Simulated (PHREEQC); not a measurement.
Part of a PHREEQC output (ion-association model, phreeqc.dat) (species under 1e-09 mol/kgw left out):

```
Initial solution 1.

-----------------------------Solution composition------------------------------

	Elements           Molality       Moles

	F                 2.780e-04   2.780e-04
	Na                4.800e-05   4.800e-05
	S(6)              1.500e-02   1.500e-02

----------------------------Description of solution----------------------------

                                       pH  =   1.718      Charge balance
                                       pe  =   4.000
    Specific Conductance (µS/cm,  25°C)  = 8099
                        Density (g/cm³)  =   0.99808
                               Volume (L)  =   1.00340
                        Activity of water  =   0.999
                 Ionic strength (mol/kgw)  =   2.884e-02
                       Mass of water (kg)  =   1.000e+00
                 Total alkalinity (eq/kg)  =  -3.023e-02
                       Temperature (°C)  =  25.00
                  Electrical balance (eq)  =  -3.020e-12
 Percent error, 100*(Cat-|An|)/(Cat+|An|)  =  -0.00
                               Iterations  =   9
                                  Total H  = 1.110427e+02
                                  Total O  = 5.556622e+01

----------------------------Distribution of species----------------------------

                                               Log       Log       Log    mole V
   Species          Molality    Activity  Molality  Activity     Gamma  cm³/mol

   H+              2.188e-02   1.916e-02    -1.660    -1.718    -0.058      0.00
   H2O             5.551e+01   9.994e-01     1.744    -0.000     0.000     18.07
F             2.780e-04
   HF              2.669e-04   2.687e-04    -3.574    -3.571     0.003     12.50
   F-              1.105e-05   9.352e-06    -4.957    -5.029    -0.072     -1.19
   HF2-            1.132e-08   9.642e-09    -7.946    -8.016    -0.070     22.19
Na            4.800e-05
   Na+             4.713e-05   4.028e-05    -4.327    -4.395    -0.068     -1.28
   NaSO4-          8.699e-07   7.463e-07    -6.061    -6.127    -0.067     14.95
S(6)          1.500e-02
   HSO4-           8.083e-03   6.886e-03    -2.092    -2.162    -0.070     40.40
   SO4-2           6.916e-03   3.697e-03    -2.160    -2.432    -0.272     15.03
   NaSO4-          8.699e-07   7.463e-07    -6.061    -6.127    -0.067     14.95

------------------------------Saturation indices-------------------------------

  Phase               SI** log IAP   log K(298 K,   1 atm)

  H2(g)           -11.48    -14.59   -3.10  H2
  H2O(g)           -1.50     -0.00    1.50  H2O
  O2(g)           -60.32    -63.21   -2.89  O2

**For a gas, SI = log10(fugacity). Fugacity = pressure * phi / 1 atm.
  For ideal gases, phi = 1.
```

Question: What share of the Na does its main species hold, and what mean charge does dissolved Na carry?

Answer: Na+ holds 98 % of the Na; over all its species the charge per Na is 0.96.

Precipitation was switched off in this run. Rows of some solids may be left out of the saturation table. The pe isn't typed and stays at its default of 4, so the indices of metals, sulfur and redox gases mean little.
